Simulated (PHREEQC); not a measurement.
PHREEQC input (ion-association model, wateq4f.dat):

```
SOLUTION 1
  temp 25
  units mol/kgw
  pH 7 charge
  As(5) 0.00042
  Na 0.00084
  Cl 0.2653
  Ca 0.13
END
```

Output:

```
Initial solution 1.

-----------------------------Solution composition------------------------------

	Elements           Molality       Moles

	As(5)             4.200e-04   4.200e-04
	Ca                1.300e-01   1.300e-01
	Cl                2.653e-01   2.653e-01
	Na                8.400e-04   8.400e-04

----------------------------Description of solution----------------------------

                                       pH  =   2.436      Charge balance
                                       pe  =   4.000
                        Activity of water  =   0.993
                 Ionic strength (mol/kgw)  =   3.956e-01
                       Mass of water (kg)  =   1.000e+00
                 Total alkalinity (eq/kg)  =  -4.880e-03
                       Temperature (°C)  =  25.00
                  Electrical balance (eq)  =  -7.051e-15
 Percent error, 100*(Cat-|An|)/(Cat+|An|)  =  -0.00
                               Iterations  =   9
                                  Total H  = 1.110182e+02
                                  Total O  = 5.550790e+01

----------------------------Distribution of species----------------------------

                                               Log       Log       Log    mole V
   Species          Molality    Activity  Molality  Activity     Gamma  cm³/mol

   H+              4.742e-03   3.663e-03    -2.324    -2.436    -0.112      0.00
   OH-             4.167e-12   2.714e-12   -11.380   -11.566    -0.186     (0)
   H2O             5.551e+01   9.932e-01     1.744    -0.003     0.000     18.07
As(5)         4.200e-04
   H2AsO4-         2.824e-04   2.063e-04    -3.549    -3.686    -0.136     (0)
   H3AsO4          1.376e-04   1.507e-04    -3.861    -3.822     0.040     (0)
   HAsO4-2         1.368e-08   3.896e-09    -7.864    -8.409    -0.546     (0)
   AsO4-3          4.021e-17   2.381e-18   -16.396   -17.623    -1.228     (0)
Ca            1.300e-01
   Ca+2            1.300e-01   3.532e-02    -0.886    -1.452    -0.566     (0)
   CaOH+           2.211e-12   1.590e-12   -11.655   -11.799    -0.143     (0)
Cl            2.653e-01
   Cl-             2.653e-01   1.752e-01    -0.576    -0.756    -0.180     (0)
H(0)          1.734e-16
   H2              8.671e-17   9.498e-17   -16.062   -16.022     0.040     (0)
Na            8.400e-04
   Na+             8.400e-04   6.002e-04    -3.076    -3.222    -0.146     (0)
O(0)          0.000e+00
   O2              0.000e+00   0.000e+00   -60.381   -60.341     0.040     (0)

------------------------------Saturation indices-------------------------------

  Phase               SI** log IAP   log K(298 K,   1 atm)

  As2O5(cr)       -15.86     -7.63    8.23  As2O5
  Ca3(AsO4)2:4w   -20.71    -39.61  -18.91  Ca3(AsO4)2:4H2O
  H2(g)           -12.87    -16.02   -3.15  H2
  H2O(g)           -1.51     -0.00    1.51  H2O
  Halite           -5.56     -3.98    1.58  NaCl
  O2(g)           -57.45    -60.34   -2.89  O2
  Portlandite     -19.39      3.41   22.80  Ca(OH)2

**For a gas, SI = log10(fugacity). Fugacity = pressure * phi / 1 atm.
  For ideal gases, phi = 1.
```

This is a speciation only: nothing precipitates in the calculation. Complexes and solids missing from the database can't appear. The database has no arsenate complexes of Ca. Rows of some solids may be left out of the saturation table. The pe isn't typed and stays at its default of 4, so the indices of metals, sulfur and redox gases mean little.
